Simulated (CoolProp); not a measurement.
A single-stage vapour-compression cycle with R1123: evaporating at 227.15 K (dew point), condensing at 247.15 K (bubble point), superheat 10 K, subcooling 2 K, compressor efficiency 0.65, no pressure losses. Each further row changes one setting.

The numbers come from the reference Helmholtz-energy equation of state, Akasaka 2020 in CoolProp.

```
case                              cooling COP  pressure ratio  discharge temperature (K)  refrigerating effect (kJ/kg)  volumetric capacity (kJ/m³)
--------------------------------  -----------  --------------  -------------------------  ----------------------------  ---------------------------
as stated                                6.75            2.22                      278.2                           198                         1820
evaporating temperature 232.15 K         9.38            1.79                      272.4                           201                         2260
condensing temperature 242.15 K          9.19            1.85                      268.6                           205                         1880
subcooling 7 K                           6.98            2.22                      278.2                           205                         1880
superheat 20 K                           6.69            2.22                      288.8                           206                         1800
compressor efficiency 0.55               5.71            2.22                      284.3                           198                         1820
```
